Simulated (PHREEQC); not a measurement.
Predominance of Fe at 25 °C: total Fe 2e-05 mol/kgw, in an inert sodium salt; pH is set by adding NaOH or an inert acid, and the ionic strength runs from 0.10 to 0.72 mol/kgw over the map. No CO2 enters from the air. The second axis is log10 of total P in mol/kgw; Fe is present as Fe(3), under 0.21 atm of O2. The run lets Goethite, Strengite precipitate or redissolve, and no other solid.  Each point names the form that holds most of the Fe.

The numbers come from PHREEQC with the ion-association model, wateq4f.dat.

```
log total P | pH from 1 to 13 in steps of 0.75
  -1.2 | 2 2 3 3 3 1 1 1 1 1 1 1 1 1 1 1 1
  -1.7 | 2 2 3 3 3 1 1 1 1 1 1 1 1 1 1 1 1
  -2.2 | 2 2 3 3 1 1 1 1 1 1 1 1 1 1 1 1 1
  -2.7 | 2 2 3 1 1 1 1 1 1 1 1 1 1 1 1 1 1
  -3.2 | 2 2 1 1 1 1 1 1 1 1 1 1 1 1 1 1 1
  -3.7 | 2 2 1 1 1 1 1 1 1 1 1 1 1 1 1 1 1
  -4.2 | 4 1 1 1 1 1 1 1 1 1 1 1 1 1 1 1 1
  -4.7 | 4 1 1 1 1 1 1 1 1 1 1 1 1 1 1 1 1
  -5.2 | 4 1 1 1 1 1 1 1 1 1 1 1 1 1 1 1 1
  -5.7 | 4 1 1 1 1 1 1 1 1 1 1 1 1 1 1 1 1
  -6.2 | 4 1 1 1 1 1 1 1 1 1 1 1 1 1 1 1 1
  -6.7 | 4 1 1 1 1 1 1 1 1 1 1 1 1 1 1 1 1
  -7.2 | 4 1 1 1 1 1 1 1 1 1 1 1 1 1 1 1 1
```

Key: 1 = Goethite (solid), 2 = FeH2PO4+2, 3 = Strengite (solid), 4 = Fe+3.

Phases and species missing from the database can't appear, and slow reactions may keep a real system off this map. H3PO4, which wateq4f.dat lacks, is added to it with the constant of phreeqc.dat.
